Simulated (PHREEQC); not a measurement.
Part of a PHREEQC output (ion-association model, wateq4f.dat) (species under 1e-09 mol/kgw left out):

```
Initial solution 1.

-----------------------------Solution composition------------------------------

	Elements           Molality       Moles

	Cu(2)             2.000e-01   2.000e-01
	Fe(3)             7.600e-05   7.600e-05
	K                 6.300e-03   6.300e-03
	N(5)              2.280e-04   2.280e-04
	S(6)              2.000e-01   2.000e-01

----------------------------Description of solution----------------------------

                                       pH  =   4.964      Charge balance
                                       pe  =   4.000
                        Activity of water  =   0.995
                 Ionic strength (mol/kgw)  =   3.817e-01
                       Mass of water (kg)  =   1.000e+00
                 Total alkalinity (eq/kg)  =   6.148e-03
                       Temperature (°C)  =  40.00
                  Electrical balance (eq)  =   8.380e-12
 Percent error, 100*(Cat-|An|)/(Cat+|An|)  =   0.00
                               Iterations  =  14
                                  Total H  = 1.110189e+02
                                  Total O  = 5.631326e+01

----------------------------Distribution of species----------------------------

                                               Log       Log       Log    mole V
   Species          Molality    Activity  Molality  Activity     Gamma  cm³/mol

   H+              1.414e-05   1.088e-05    -4.850    -4.964    -0.114      0.00
   OH-             4.045e-09   2.620e-09    -8.393    -8.582    -0.189     (0)
   H2O             5.551e+01   9.949e-01     1.744    -0.002     0.000     18.16
Cu(2)         2.000e-01
   CuSO4           1.034e-01   1.128e-01    -0.986    -0.948     0.038     (0)
   Cu+2            9.044e-02   2.370e-02    -1.044    -1.625    -0.582     (0)
   Cu2(OH)2+2      3.086e-03   8.490e-04    -2.511    -3.071    -0.561     (0)
   CuOH+           3.267e-05   2.168e-05    -4.486    -4.664    -0.178     (0)
   Cu(OH)2         3.795e-06   4.143e-06    -5.421    -5.383     0.038     (0)
Fe(3)         7.600e-05
   Fe(OH)2+        7.038e-05   4.938e-05    -4.153    -4.306    -0.154     (0)
   FeOH+2          4.145e-06   9.485e-07    -5.383    -6.023    -0.640     (0)
   Fe(OH)3         9.933e-07   1.085e-06    -6.003    -5.965     0.038     (0)
   FeSO4+          3.183e-07   2.202e-07    -6.497    -6.657    -0.160     (0)
   Fe(SO4)2-       1.486e-07   1.076e-07    -6.828    -6.968    -0.140     (0)
   Fe+3            7.356e-09   6.927e-10    -8.133    -9.159    -1.026     (0)
   Fe2(OH)2+4      2.344e-09   1.342e-11    -8.630   -10.872    -2.242     (0)
K             6.300e-03
   K+              5.347e-03   3.509e-03    -2.272    -2.455    -0.183     (0)
   KSO4-           9.526e-04   6.684e-04    -3.021    -3.175    -0.154     (0)
N(5)          2.280e-04
   NO3-            2.280e-04   1.436e-04    -3.642    -3.843    -0.201     (0)
S(6)          2.000e-01
   CuSO4           1.034e-01   1.128e-01    -0.986    -0.948     0.038     (0)
   SO4-2           9.565e-02   2.113e-02    -1.019    -1.675    -0.656     (0)
   KSO4-           9.526e-04   6.684e-04    -3.021    -3.175    -0.154     (0)
   HSO4-           4.657e-05   3.158e-05    -4.332    -4.501    -0.169     (0)
   FeSO4+          3.183e-07   2.202e-07    -6.497    -6.657    -0.160     (0)
   Fe(SO4)2-       1.486e-07   1.076e-07    -6.828    -6.968    -0.140     (0)

------------------------------Saturation indices-------------------------------

  Phase               SI** log IAP   log K(313 K,   1 atm)

  Antlerite         5.00     13.29    8.29  Cu3(OH)4SO4
  Brochantite       6.25     21.59   15.34  Cu4(OH)6SO4
  Chalcanthite     -0.72     -3.31   -2.59  CuSO4:5H2O
  Cu(OH)2           0.19      8.30    8.10  Cu(OH)2
  Cu2(OH)3NO3      -0.84      7.79    8.63  Cu2(OH)3NO3
  CuOCuSO4         -5.28      5.00   10.28  CuO:CuSO4
  CuSO4            -5.67     -3.30    2.37  CuSO4
  Fe(OH)3(a)        0.83      5.72    4.89  Fe(OH)3
  Goethite          7.24      5.73   -1.51  FeOOH
  H2(g)           -17.93    -21.14   -3.21  H2
  H2O(g)           -1.14     -0.00    1.14  H2O
  Hematite         16.55     11.46   -5.09  Fe2O3
  Jarosite-K        6.79     -3.52  -10.31  KFe3(SO4)2(OH)6
  JarositeH         1.30     -6.03   -7.33  (H3O)Fe3(SO4)2(OH)6
  Langite           6.19     21.59   15.40  Cu4(OH)6SO4:H2O
  Maghemite         5.07     11.46    6.39  Fe2O3
  O2(g)           -42.51    -45.50   -2.98  O2
  Tenorite          1.21      8.30    7.08  CuO

**For a gas, SI = log10(fugacity). Fugacity = pressure * phi / 1 atm.
  For ideal gases, phi = 1.
```

Q: What share of the Fe does its main species hold, and what mean charge does dissolved Fe carry?

A: Fe(OH)2+ holds 93 % of the Fe; over all its species the charge per Fe is 1.04.

Precipitation was switched off in this run. Saturation is exceeded, for instance for Jarosite-K, Cu(OH)2; the values hold only as long as no solid forms. Species that the database lacks are ignored. At this temperature some constants are extrapolated from 25 °C, and those without enthalpy data are left unchanged. Rows of some solids may be left out of the saturation table. The pe isn't typed and stays at its default of 4, so the indices of metals, sulfur and redox gases mean little. Solids whose constants lack an enthalpy keep their 25 °C log K in the table.
